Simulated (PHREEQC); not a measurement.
0.02 g of hydrous ferric oxide (600 m²/g; 0.2 weak and 0.005 strong sites per Fe, Dzombak-Morel constants, diffuse double layer) in 1 kg of water with 0.01 mol/kgw of an inert sodium salt and 5e-08 mol ZnCl2 and 7.4e-05 mol NaAsO2, at 25 °C; the pH is set by adding NaOH or the inert anion's acid. The system is closed to oxygen. No CO2 enters from the air. Nothing may precipitate in this run.

The series has 13 steps of pH, from 3 to 11.

All values are PHREEQC results (ion-association model, wateq4f.dat), not measurements.

Problem. Near which pH is half of the Zn sorbed, and on which side is more sorbed?

Solution. Near pH 6.5, with more sorbed at higher pH.

Species that the database lacks are ignored. The oxide is taken as insoluble; below pH 4 it would dissolve.
